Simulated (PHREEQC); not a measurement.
PHREEQC input (ion-association model, phreeqc.dat):

```
SOLUTION 1
  temp 25
  units mol/kgw
  pH 7 charge
  Cl 0.016
  S(6) 0.05948
  Li 0.118
  Na 0.00096
END
```

Output (species under 1e-12 mol/kgw left out):

```
Initial solution 1.

-----------------------------Solution composition------------------------------

	Elements           Molality       Moles

	Cl                1.600e-02   1.600e-02
	Li                1.180e-01   1.180e-01
	Na                9.600e-04   9.600e-04
	S(6)              5.948e-02   5.948e-02

----------------------------Description of solution----------------------------

                                       pH  =   2.273      Charge balance
                                       pe  =   4.000
    Specific Conductance (µS/cm,  25°C)  = 11195
                        Density (g/cm³)  =   1.00291
                               Volume (L)  =   1.00421
                        Activity of water  =   0.997
                 Ionic strength (mol/kgw)  =   1.620e-01
                       Mass of water (kg)  =   1.000e+00
                 Total alkalinity (eq/kg)  =  -1.600e-02
                       Temperature (°C)  =  25.00
                  Electrical balance (eq)  =  -1.367e-10
 Percent error, 100*(Cat-|An|)/(Cat+|An|)  =  -0.00
                               Iterations  =   9
                                  Total H  = 1.110284e+02
                                  Total O  = 5.574414e+01

----------------------------Distribution of species----------------------------

                                               Log       Log       Log    mole V
   Species          Molality    Activity  Molality  Activity     Gamma  cm³/mol

   H+              6.623e-03   5.337e-03    -2.179    -2.273    -0.094      0.00
   OH-             2.611e-12   1.890e-12   -11.583   -11.724    -0.140     -3.58
   H2O             5.551e+01   9.967e-01     1.744    -0.001     0.000     18.07
Cl            1.600e-02
   Cl-             1.600e-02   1.170e-02    -1.796    -1.932    -0.136     18.42
Li            1.180e-01
   Li+             1.112e-01   8.546e-02    -0.954    -1.068    -0.114     -1.07
   LiSO4-          6.772e-03   5.094e-03    -2.169    -2.293    -0.124     (0)
Na            9.600e-04
   Na+             8.985e-04   6.815e-04    -3.046    -3.167    -0.120     -0.99
   NaSO4-          6.146e-05   4.665e-05    -4.211    -4.331    -0.120     17.13
S(6)          5.948e-02
   SO4-2           4.327e-02   1.366e-02    -1.364    -1.865    -0.501     15.91
   HSO4-           9.377e-03   7.087e-03    -2.028    -2.150    -0.122     40.61
   LiSO4-          6.772e-03   5.094e-03    -2.169    -2.293    -0.124     (0)
   NaSO4-          6.146e-05   4.665e-05    -4.211    -4.331    -0.120     17.13

------------------------------Saturation indices-------------------------------

  Phase               SI** log IAP   log K(298 K,   1 atm)

  H2(g)           -12.59    -15.70   -3.10  H2
  H2O(g)           -1.50     -0.00    1.50  H2O
  Halite           -6.67     -5.10    1.57  NaCl
  O2(g)           -58.10    -60.99   -2.89  O2

**For a gas, SI = log10(fugacity). Fugacity = pressure * phi / 1 atm.
  For ideal gases, phi = 1.
```

This is a speciation only: nothing precipitates in the calculation. Complexes and solids missing from the database can't appear. Rows of some solids may be left out of the saturation table. The pe isn't typed and stays at its default of 4, so the indices of metals, sulfur and redox gases mean little. The printed conductance leaves out ions that have no diffusion coefficient in the database.
